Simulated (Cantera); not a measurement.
A Cantera script and what it prints.

```python
import numpy as np
import cantera as ct

gas_names = """

""".split()
cond_names = """
    NiS2(s) NiS2(L) Ni3S2(I) Ni3S2(II) Ni3S2(L) S(cr1) S(cr2) S(L)
""".split()


# ... load() reads the species with a 1 bar reference pressure and builds the phases ...
species = {s.name: s for s in load("nasa_gas.yaml", gas_names) + load("nasa_condensed.yaml", cond_names)}
# Each term lists the table entries of one substance; the one whose range holds T is used.
reactions = {
    '3 NiS2 = Ni3S2 + 4 S':
        [(-3, ['NiS2(s)', 'NiS2(L)']), (1, ['Ni3S2(I)', 'Ni3S2(II)', 'Ni3S2(L)']), (4, ['S(cr1)', 'S(cr2)', 'S(L)'])],
}


def pick(names, T):
    return next(species[n] for n in names if species[n].thermo.min_temp <= T <= species[n].thermo.max_temp)


results = []
for label, terms in reactions.items():
    print(label)
    print("     T/K   dH/kJ  dS/(J/K)   dG/kJ   log10 K")
    for T in [423, 448, 473, 498, 523, 548, 573, 598, 623]:
        used = [(nu, pick(names, T)) for nu, names in terms]
        dH = sum(nu * s.thermo.h(T) for nu, s in used) / 1e6
        dS = sum(nu * s.thermo.s(T) for nu, s in used) / 1e3
        dG = dH - T * dS / 1e3
        logK = -dG * 1e6 / (ct.gas_constant * T * np.log(10))
        results.append((label, T, dH, dS, dG, logK, [s.name for _, s in used]))
        print(f"{T:8g} {dH:8.1f} {dS:8.1f} {dG:8.1f} {logK:8.2f}")
```

It prints:

```
3 NiS2 = Ni3S2 + 4 S
     T/K   dH/kJ  dS/(J/K)   dG/kJ   log10 K
     423    188.2     73.1    157.3   -19.43
     448    189.9     76.8    155.4   -18.12
     473    191.6     80.7    153.5   -16.95
     498    193.5     84.5    151.4   -15.88
     523    195.3     88.0    149.2   -14.91
     548    197.0     91.1    147.0   -14.01
     573    198.5     93.9    144.7   -13.19
     598    199.9     96.3    142.3   -12.43
     623    201.1     98.3    139.9   -11.73
```

Source: NASA polynomial tables (part measured, part estimated), evaluated in Cantera. Condensed species are held in their standard states even where they would react or evaporate.
